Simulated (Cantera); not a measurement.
A closed system holds: 1 mol SiC, a varied amount of CO₂, 9.7 mol H₂, held at 1 atm.

Method: chemical equilibrium by Gibbs-energy minimisation in Cantera with the NASA 1993 tables (ideal gas, pure condensed phases). Candidate condensed phases: C, C₆H₆, C₇H₈, C₈H₁₈, H₂O, Si, SiC, SiO₂; 123 gas species. Mutual solubility and eutectic melting of coexisting phases are not modelled. The tables hold silica as quartz up to 1696 K and as liquid above; real silica turns to tridymite and cristobalite and melts near 1996 K. The numbers say what is thermodynamically allowed, not how fast it happens.

Stable condensed phases, one row left out:

```
T in °C \ n(CO₂) in mol
         0.029 0.037 0.046 0.058 0.074 0.093  0.12  0.15
   1675      A     A     A     A     A     A     A     A
   1575      A     A     A     A     A     A     A     A
   1375      A     A     B     B     B     B     B     B
   1275      B     B     B     B     B     B     B     B
   1175      B     B     B     B     B     C     C     C
   1075      B     B     C     C     C     C     C     C
    975      B     B     B     C     C     C     C     C
    875      B     B     B     B     B     B     C     C
    775      B     B     B     B     B     B     B     B
    675      B     B     B     B     B     B     B     B
```

A: SiC; B: SiC + SiO₂; C: C + SiC + SiO₂.

Question: Give the row for 1475 °C.

Answer: 0.029: SiC; 0.037: SiC; 0.046: SiC; 0.058: SiC; 0.074: SiC; 0.093: SiC; 0.12: SiC; 0.15: SiC.
